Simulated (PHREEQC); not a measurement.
PHREEQC input (ion-association model, wateq4f.dat):

```
SOLUTION 1
  temp 25
  units mol/kgw
  pH 7 charge
  F 0.19098
  N(-3) 0.00049
END
```

Output (species under 1e-10 mol/kgw left out):

```
Initial solution 1.

-----------------------------Solution composition------------------------------

	Elements           Molality       Moles

	F                 1.910e-01   1.910e-01
	N(-3)             4.900e-04   4.900e-04

----------------------------Description of solution----------------------------

                                       pH  =   1.993      Charge balance
                                       pe  =   4.000
                        Activity of water  =   0.997
                 Ionic strength (mol/kgw)  =   1.169e-02
                       Mass of water (kg)  =   1.000e+00
                 Total alkalinity (eq/kg)  =  -1.905e-01
                       Temperature (°C)  =  25.00
                  Electrical balance (eq)  =  -5.740e-12
 Percent error, 100*(Cat-|An|)/(Cat+|An|)  =  -0.00
                               Iterations  =   9
                                  Total H  = 1.112049e+02
                                  Total O  = 5.550622e+01

----------------------------Distribution of species----------------------------

                                               Log       Log       Log    mole V
   Species          Molality    Activity  Molality  Activity     Gamma  cm³/mol

   H+              1.120e-02   1.017e-02    -1.951    -1.993    -0.042      0.00
   H2O             5.551e+01   9.972e-01     1.744    -0.001     0.000     18.07
F             1.910e-01
   HF              1.112e-01   1.115e-01    -0.954    -0.953     0.001     (0)
   H2F2            3.230e-02   3.239e-02    -1.491    -1.490     0.001     (0)
   F-              8.184e-03   7.311e-03    -2.087    -2.136    -0.049     (0)
   HF2-            3.501e-03   3.127e-03    -2.456    -2.505    -0.049     (0)
N(-3)         4.900e-04
   NH4+            4.900e-04   4.388e-04    -3.310    -3.358    -0.048     (0)

------------------------------Saturation indices-------------------------------

  Phase               SI** log IAP   log K(298 K,   1 atm)

  H2(g)           -11.99    -15.14   -3.15  H2
  H2O(g)           -1.51     -0.00    1.51  H2O
  NH3(g)          -12.38    -10.61    1.77  NH3
  O2(g)           -59.22    -62.11   -2.89  O2

**For a gas, SI = log10(fugacity). Fugacity = pressure * phi / 1 atm.
  For ideal gases, phi = 1.
```

Precipitation was switched off in this run. wateq4f.dat counts part of the HF as a dimer, H2F2, which phreeqc.dat doesn't know; its constant is uncertain. Rows of some solids may be left out of the saturation table. The pe isn't typed and stays at its default of 4, so the indices of metals, sulfur and redox gases mean little.
